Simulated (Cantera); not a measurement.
What does this Cantera script print?

```python
import numpy as np
import cantera as ct

gas_names = [...]  # 87 gases of nasa_gas.yaml made of C, H, Si
cond_names = """
    C(gr) C6H6(L) C7H8(L) C8H18(L),n-octa Si(cr) Si(L) SiC(b)
""".split()


# ... load() reads the species with a 1 bar reference pressure and builds the phases ...
atoms = {
    'SiH4': {'Si': 1, 'H': 4},
    'CH4': {'C': 1, 'H': 4},
    'H2': {'H': 2},
}
top_T = {'C(gr)': 4500, 'SiC(b)': 3050}  # K; cautious upper limits of use, not melting points


# ... equilibrate(T, P, feed) seeds the gas with the atoms and calls Mixture.equilibrate('TP', solver="vcs", rtol=1e-11, max_steps=5000) ...
results = []
P = 570  # Pa
for T in [1475, 1575, 1675, 1775, 1875, 1975, 2075, 2175, 2275]:
    for m in [23, 44, 83, 160, 300, 580, 1100]:
        feed = {'SiH4': 1, 'CH4': 1, 'H2': m}  # mol
        mix = equilibrate(T, P, feed)
        results.append((T, P, feed, dict(zip(mix.species_names, mix.species_moles))))

for T, P, feed, n in results:
    print(f"{T:7g} {feed['H2']:10.4g}  " + (" + ".join(c for c in cond_names if n.get(c, 0) > 1e-12) or "gas only"))
```

It prints:

```
   1475         23  SiC(b)
   1475         44  SiC(b)
   1475         83  SiC(b)
   1475        160  SiC(b)
   1475        300  SiC(b)
   1475        580  SiC(b)
   1475       1100  SiC(b)
   1575         23  SiC(b)
   1575         44  SiC(b)
   1575         83  SiC(b)
   1575        160  SiC(b)
   1575        300  SiC(b)
   1575        580  SiC(b)
   1575       1100  SiC(b)
   1675         23  SiC(b)
   1675         44  SiC(b)
   1675         83  SiC(b)
   1675        160  SiC(b)
   1675        300  SiC(b)
   1675        580  SiC(b)
   1675       1100  SiC(b)
   1775         23  SiC(b)
   1775         44  SiC(b)
   1775         83  SiC(b)
   1775        160  SiC(b)
   1775        300  SiC(b)
   1775        580  SiC(b)
   1775       1100  SiC(b)
   1875         23  SiC(b)
   1875         44  SiC(b)
   1875         83  SiC(b)
   1875        160  SiC(b)
   1875        300  SiC(b)
   1875        580  SiC(b)
   1875       1100  SiC(b)
   1975         23  SiC(b)
   1975         44  SiC(b)
   1975         83  SiC(b)
   1975        160  SiC(b)
   1975        300  SiC(b)
   1975        580  SiC(b)
   1975       1100  SiC(b)
   2075         23  SiC(b)
   2075         44  SiC(b)
   2075         83  SiC(b)
   2075        160  SiC(b)
   2075        300  SiC(b)
   2075        580  gas only
   2075       1100  gas only
   2175         23  C(gr) + SiC(b)
   2175         44  C(gr) + SiC(b)
   2175         83  C(gr) + SiC(b)
   2175        160  C(gr)
   2175        300  gas only
   2175        580  gas only
   2175       1100  gas only
   2275         23  C(gr) + SiC(b)
   2275         44  C(gr)
   2275         83  C(gr)
   2275        160  gas only
   2275        300  gas only
   2275        580  gas only
   2275       1100  gas only
```

Method: chemical equilibrium by Gibbs-energy minimisation in Cantera with the NASA 1993 tables (ideal gas, pure condensed phases).
